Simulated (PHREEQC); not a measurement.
PHREEQC input (ion-association model, phreeqc.dat):

```
SOLUTION 1
  temp 50
  units mol/kgw
  pH 7 charge
  N(5) 0.042
  Cu(2) 0.021
  B 0.00057
  F 0.00228
  S(6) 0.0038
  Na 0.0076
END
```

Output:

```
Initial solution 1.

-----------------------------Solution composition------------------------------

	Elements           Molality       Moles

	B                 5.700e-04   5.700e-04
	Cu(2)             2.100e-02   2.100e-02
	F                 2.280e-03   2.280e-03
	N(5)              4.200e-02   4.200e-02
	Na                7.600e-03   7.600e-03
	S(6)              3.800e-03   3.800e-03

----------------------------Description of solution----------------------------

                                       pH  =   3.123      Charge balance
                                       pe  =   4.000
    Specific Conductance (µS/cm,  50°C)  = 8044
                        Density (g/cm³)  =   0.99164
                               Volume (L)  =   1.01303
                        Activity of water  =   0.999
                 Ionic strength (mol/kgw)  =   6.838e-02
                       Mass of water (kg)  =   1.000e+00
                 Total alkalinity (eq/kg)  =  -2.280e-03
                       Temperature (°C)  =  50.00
                  Electrical balance (eq)  =   1.683e-16
 Percent error, 100*(Cat-|An|)/(Cat+|An|)  =   0.00
                               Iterations  =   9
                                  Total H  = 1.110163e+02
                                  Total O  = 5.564908e+01

----------------------------Distribution of species----------------------------

                                               Log       Log       Log    mole V
   Species          Molality    Activity  Molality  Activity     Gamma  cm³/mol

   H+              9.032e-04   7.540e-04    -3.044    -3.123    -0.078      0.00
   OH-             9.279e-11   7.250e-11   -10.033   -10.140    -0.107     -3.45
   H2O             5.551e+01   9.987e-01     1.744    -0.001     0.000     18.23
B             5.700e-04
   H3BO3           5.442e-04   5.529e-04    -3.264    -3.257     0.007     40.67
   BF2(OH)2-       1.227e-05   9.752e-06    -4.911    -5.011    -0.100     (0)
   BF4-            8.814e-06   7.004e-06    -5.055    -5.155    -0.100     (0)
   BF3OH-          4.436e-06   3.525e-06    -5.353    -5.453    -0.100     (0)
   BF(OH)3-        2.348e-07   1.866e-07    -6.629    -6.729    -0.100     (0)
   H2BO3-          8.089e-10   6.428e-10    -9.092    -9.192    -0.100     (0)
Cu(2)         2.100e-02
   Cu+2            1.924e-02   8.259e-03    -1.716    -2.083    -0.367    -26.41
   CuSO4           1.599e-03   1.624e-03    -2.796    -2.789     0.007     15.38
   CuF+            1.556e-04   1.236e-04    -3.808    -3.908    -0.100     (0)
   CuOH+           1.389e-07   1.094e-07    -6.857    -6.961    -0.104     (0)
   Cu2(OH)2+2      1.297e-07   5.171e-08    -6.887    -7.286    -0.399     (0)
   Cu(OH)2         2.980e-10   3.027e-10    -9.526    -9.519     0.007     (0)
   Cu(OH)3-        3.040e-20   2.416e-20   -19.517   -19.617    -0.100     (0)
   Cu(OH)4-2       1.601e-29   6.384e-30   -28.795   -29.195    -0.399     (0)
F             2.280e-03
   HF              1.188e-03   1.207e-03    -2.925    -2.918     0.007     13.33
   F-              8.522e-04   6.659e-04    -3.069    -3.177    -0.107     -1.24
   CuF+            1.556e-04   1.236e-04    -3.808    -3.908    -0.100     (0)
   BF2(OH)2-       1.227e-05   9.752e-06    -4.911    -5.011    -0.100     (0)
   BF4-            8.814e-06   7.004e-06    -5.055    -5.155    -0.100     (0)
   BF3OH-          4.436e-06   3.525e-06    -5.353    -5.453    -0.100     (0)
   HF2-            4.385e-06   3.485e-06    -5.358    -5.458    -0.100     22.89
   NaF             2.278e-06   2.314e-06    -5.642    -5.636     0.007      7.96
   BF(OH)3-        2.348e-07   1.866e-07    -6.629    -6.729    -0.100     (0)
H(0)          6.298e-18
   H2              3.149e-18   3.199e-18   -17.502   -17.495     0.007     28.59
N(5)          4.200e-02
   NO3-            4.200e-02   3.254e-02    -1.377    -1.488    -0.111     31.43
Na            7.600e-03
   Na+             7.562e-03   6.040e-03    -2.121    -2.219    -0.098     -0.22
   NaSO4-          3.583e-05   2.879e-05    -4.446    -4.541    -0.095     14.55
   NaF             2.278e-06   2.314e-06    -5.642    -5.636     0.007      7.96
   NaOH            4.311e-23   4.379e-23   -22.365   -22.359     0.007     (0)
O(0)          0.000e+00
   O2              0.000e+00   0.000e+00   -49.954   -49.947     0.007     31.92
S(6)          3.800e-03
   SO4-2           2.028e-03   8.215e-04    -2.693    -3.085    -0.392     17.16
   CuSO4           1.599e-03   1.624e-03    -2.796    -2.789     0.007     15.38
   HSO4-           1.374e-04   1.092e-04    -3.862    -3.962    -0.100     41.53
   NaSO4-          3.583e-05   2.879e-05    -4.446    -4.541    -0.095     14.55

------------------------------Saturation indices-------------------------------

  Phase               SI** log IAP   log K(323 K,   1 atm)

  H2(g)           -14.36    -17.49   -3.14  H2
  H2O(g)           -0.92     -0.00    0.92  H2O
  O2(g)           -46.92    -49.95   -3.03  O2

**For a gas, SI = log10(fugacity). Fugacity = pressure * phi / 1 atm.
  For ideal gases, phi = 1.
```

Precipitation was switched off in this run. Away from 25 °C the constants follow the database's enthalpies or fits; those with neither stay at their 25 °C values. Real BF4- forms and hydrolyses slowly; the run takes it at equilibrium. Rows of some solids may be left out of the saturation table. The pe isn't typed and stays at its default of 4, so the indices of metals, sulfur and redox gases mean little. Solids whose constants lack an enthalpy keep their 25 °C log K in the table.
